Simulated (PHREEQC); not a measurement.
Predominance of As at 25 °C: total As 2e-05 mol/kgw, in an inert sodium salt; pH is set by adding NaOH or an inert acid, and the ionic strength runs from 0.10 to 0.24 mol/kgw over the map. No CO2 enters from the air. The second axis is pe, inside the stability field of water, with full redox equilibrium. Only these solids could form: Arsenolite, As_native.  Each point names the form that holds most of the As.

Equilibrium calculation in PHREEQC: ion-association model, wateq4f.dat.

Which form predominates at each of these points? (1) pH 13, pe 6.5 (Eh 0.38 V); (2) pH 1, pe 11 (Eh 0.65 V); (3) pH 5, pe 12.5 (Eh 0.74 V); (4) pH 1, pe 17 (Eh 1.01 V); (5) pH 1, pe 6.5 (Eh 0.38 V); (6) pH 5, pe 6.5 (Eh 0.38 V).

(1) AsO4-3; (2) H3AsO4 (aq); (3) H2AsO4-; (4) H3AsO4 (aq); (5) H3AsO3 (aq); (6) H2AsO4-.

Phases and species missing from the database can't appear, and slow reactions may keep a real system off this map.
